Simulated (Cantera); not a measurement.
# Reactions in the system H-O-Zr

Standard-state values (1 bar) from the NASA 1993 polynomials, evaluated with Cantera. Values are per mole of reaction as written; species without (g) are pure solids or liquids, kept so even where they would boil at 1 bar.

Zr + H2O2(g) ⇌ ZrO2 + 2 H(g)

| T (K) | ΔH° (kJ) | ΔS° (J/K) | ΔG° (kJ) | log10 K | condensed phases |
|---|---|---|---|---|---|
| 350 | -523.5 | 11.4 | -527.5 | 78.73 | Zr(α), ZrO2(monoclinic) |
| 500 | -518.6 | 23.1 | -530.2 | 55.39 | Zr(α), ZrO2(monoclinic) |
| 650 | -513.9 | 31.4 | -534.3 | 42.94 | Zr(α), ZrO2(monoclinic) |
| 800 | -509.6 | 37.4 | -539.5 | 35.22 | Zr(α), ZrO2(monoclinic) |
| 950 | -505.6 | 41.9 | -545.5 | 29.99 | Zr(α), ZrO2(monoclinic) |
| 1100 | -502.1 | 45.4 | -552.0 | 26.21 | Zr(α), ZrO2(monoclinic) |
| 1250 | -502.5 | 44.9 | -558.7 | 23.34 | Zr(β), ZrO2(monoclinic) |
| 1400 | -498.9 | 47.7 | -565.6 | 21.10 | Zr(β), ZrO2(monoclinic) |
| 1550 | -489.9 | 53.7 | -573.2 | 19.32 | Zr(β), ZrO2(tetragonal) |

H2O2(g) + Zr ⇌ ZrO2(g) + 2 H(g)

```tsv
T (K)	ΔH° (kJ)	ΔS° (J/K)	ΔG° (kJ)	log10 K	condensed phases
350	287.1	233.0	205.6	-30.68	Zr(α)
500	289.9	239.5	170.1	-17.77	Zr(α)
650	292.1	243.4	133.9	-10.76	Zr(α)
800	293.8	245.7	97.2	-6.35	Zr(α)
950	294.9	247.0	60.2	-3.31	Zr(α)
1100	295.4	247.6	23.1	-1.10	Zr(α)
1250	292.0	244.5	-13.6	0.57	Zr(β)
1400	292.3	244.7	-50.3	1.88	Zr(β)
1550	292.3	244.7	-87.0	2.93	Zr(β)
```
